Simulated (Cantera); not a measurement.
Predominance diagram of Cu at 725 K against the partial pressures of O2 and F2 (log10, bar). Source: NASA polynomial tables (part measured, part estimated), evaluated in Cantera. Candidates: Cu(s), CuF2(s), CuO(s), Cu2O(s). Only these pure phases compete in this equilibrium. 

Question: Which phase is stable at these pairs, and which metal-bearing vapour leads over it? (-24, 0); (-9, -29.1); (-15, -25.5); (-36, 0); (-27, -21.8); (-18, 0); (-12, -29.1)

Answer: 
| log p(O2) | log p(F2) | phase | chief vapour | log p (bar) |
|---|---|---|---|---|
| -24 | 0 | CuF2(s) | CuF2 | -10.0 |
| -9 | -29.1 | CuO(s) | CuF2 | -10.3 |
| -15 | -25.5 | CuF2(s) | CuF2 | -10.0 |
| -36 | 0 | CuF2(s) | CuF2 | -10.0 |
| -27 | -21.8 | CuF2(s) | CuF2 | -10.0 |
| -18 | 0 | CuF2(s) | CuF2 | -10.0 |
| -12 | -29.1 | CuF2(s) | CuF2 | -10.0 |
